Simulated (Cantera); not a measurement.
Feed: 1 mol CH3SiH3, 0.13 mol C2H2, 6.8 mol H2.

Method: chemical equilibrium by Gibbs-energy minimisation in Cantera with the NASA 1993 tables (ideal gas, pure condensed phases). Candidate condensed phases: C, C6H6, C7H8, C8H18, Si, SiC; 87 gas species. The feed counts by its element totals alone. The numbers say what is thermodynamically allowed, not how fast it happens.

Question: What condenses at these points (T in K, P in Pa): (2150, 1000); (1250, 22000); (1100, 100000); (2450, 100); (1400, 10000); (2600, 2200)?

Answer: 
```csv
T (K),P in Pa,condensed phases,Si condensed (%)
2150,1000,C + SiC,97.4
1250,22000,C + SiC,100.0
1100,100000,SiC,100.0
2450,100,C,0.0
1400,10000,C + SiC,100.0
2600,2200,C,0.0
```
